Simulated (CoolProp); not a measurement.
The fluid at 298.15 K and 8.63 MPa flows at 1.4 m/s in a round tube of 4.6 mm bore and 0.25 µm roughness, fully developed (64/Re and Nu = 3.66 if laminar; Colebrook and Gnielinski if turbulent). The same conditions are run with several fluids, on thermodynamics alone (safety and materials aside).

Model: reference Helmholtz-energy equation of state of each fluid (CHF3 (R23): Penoncello 2003; R11: Jacobsen 1992; R141b: Lemmon 2006; sulfur hexafluoride: Guder 2009; CH2F2 (R32): Tillner-Roth 1997), in CoolProp.

| fluid | Reynolds number | Darcy friction factor | pressure drop (Pa/m) | heat-transfer coefficient (W/(m² K)) | mass flow (kg/h) |
|---|---|---|---|---|---|
| CHF3 (R23) | 78800 | 0.0192 | 3860 | 4250 | 79.2 |
| R11 | 20400 | 0.0259 | 8260 | 2470 | 125 |
| R141b | 18000 | 0.0267 | 7110 | 2490 | 105 |
| sulfur hexafluoride | 59900 | 0.0203 | 6470 | 3380 | 125 |
| CH2F2 (R32) | 50900 | 0.0210 | 4470 | 5180 | 83.7 |

Transport values come from each fluid's own correlations; those of R11, R141b, CH2F2 (R32) are estimates that may be off by 10 % or more.
